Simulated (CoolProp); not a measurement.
Vapour-liquid equilibrium of R125 (1) + CF3OCH3 (HFE-143m) (2) at 403 kPa; x and y are mole fractions of (1).

Model: multi-fluid Helmholtz-energy mixture model, Lemmon 2005 and Akasaka 2012; pair parameters Bell 2016, in CoolProp.

| x | bubble temperature, mixture model (°C) | bubble temperature, Raoult's law (°C) | y, mixture model | y, Raoult's law |
|---|---|---|---|---|
| 0.05 | 11.5 | 11.1 | 0.099 | 0.117 |
| 0.2 | 6.0 | 5.2 | 0.354 | 0.390 |
| 0.35 | 1.0 | 0.1 | 0.552 | 0.584 |
| 0.5 | -3.5 | -4.2 | 0.703 | 0.727 |
| 0.65 | -7.4 | -8.0 | 0.819 | 0.834 |
| 0.8 | -11.0 | -11.3 | 0.909 | 0.916 |
| 0.95 | -14.2 | -14.2 | 0.980 | 0.981 |

The largest gap from Raoult's law is +0.9 K in bubble temperature, at x = 0.35. No azeotrope shows between x = 0.05 and 0.95.

Pair parameters are fitted to limited data, so mixtures are less certain than the pure fluids.
